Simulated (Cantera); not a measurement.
What does this Cantera script print?

```python
import numpy as np
import cantera as ct

gas_names = """
    O2 SO2
""".split()
cond_names = """
    Fe(a) FeO(s) FeS(c) FeSO4(s) FeS2(s) Fe2O3(s) Fe2S3O12(s) Fe3O4(s)
""".split()


def load(file, names, dense=False):
    # The tables refer to 1 bar. Condensed volumes are neglected.
    table = {s.name: s for s in ct.Species.list_from_file(file)}
    out = []
    for n in names:
        d = dict(table[n].input_data)
        d["thermo"] = dict(d["thermo"], **{"reference-pressure": 1e5})
        if dense:
            d["equation-of-state"] = {"model": "constant-volume", "density": "1e6 g/cm^3"}
        out.append(ct.Species.from_dict(d))
    return out


species = {s.name: s for s in load("nasa_gas.yaml", gas_names) + load("nasa_condensed.yaml", cond_names)}
T = 900
g = {n: (s.thermo.h(T) - T * s.thermo.s(T)) / (ct.gas_constant * T * np.log(10)) for n, s in species.items()}
valid = cond_names  # the entries whose range holds T


def stable(la, lb):
    # potentials (over RT ln 10) of the two non-metals from log10 p(O2) and log10 p(SO2) in bar
    mu = {}
    mu["O"] = (g["O2"] + la) / 2
    mu["S"] = (g["SO2"] + lb - 2 * mu["O"]) / 1
    cost = {}
    for n in valid:
        c = species[n].composition
        cost[n] = (g[n] - sum(c.get(e, 0) * m for e, m in mu.items())) / c["Fe"]
    return min(cost, key=cost.get)


results = []
for lb in [0, -2.7, -5.4, -8.1, -10.8, -13.5, -16.2, -18.9, -21.6, -24.3, -27]:
    row = [stable(la, lb) for la in [-15, -13.9, -12.7, -11.6, -10.4, -9.3, -8.1, -7, -5.9, -4.7, -3.6, -2.4, -1.3, -0.1, 1]]
    results.append(row)
    print(f"{lb:6.1f}  " + " ".join(f"{valid.index(n):x}" for n in row))
print("key: " + ", ".join(f"{i:x} {n}" for i, n in enumerate(valid)))
```

Result:

```
   0.0  7 7 5 5 5 5 5 5 5 3 6 6 6 6 6
  -2.7  7 7 5 5 5 5 5 5 5 5 5 5 5 5 6
  -5.4  7 7 5 5 5 5 5 5 5 5 5 5 5 5 5
  -8.1  7 7 5 5 5 5 5 5 5 5 5 5 5 5 5
 -10.8  7 7 5 5 5 5 5 5 5 5 5 5 5 5 5
 -13.5  7 7 5 5 5 5 5 5 5 5 5 5 5 5 5
 -16.2  7 7 5 5 5 5 5 5 5 5 5 5 5 5 5
 -18.9  7 7 5 5 5 5 5 5 5 5 5 5 5 5 5
 -21.6  7 7 5 5 5 5 5 5 5 5 5 5 5 5 5
 -24.3  7 7 5 5 5 5 5 5 5 5 5 5 5 5 5
 -27.0  7 7 5 5 5 5 5 5 5 5 5 5 5 5 5
key: 0 Fe(a), 1 FeO(s), 2 FeS(c), 3 FeSO4(s), 4 FeS2(s), 5 Fe2O3(s), 6 Fe2S3O12(s), 7 Fe3O4(s)
```

Cantera with NASA thermochemical tables; ideal gases at 1 bar, condensed phases pure. FeO, FeS: taken at fixed stoichiometry. Part of the grid cannot be reached: there another gas would pass 10 bar, or a non-metal would condense.
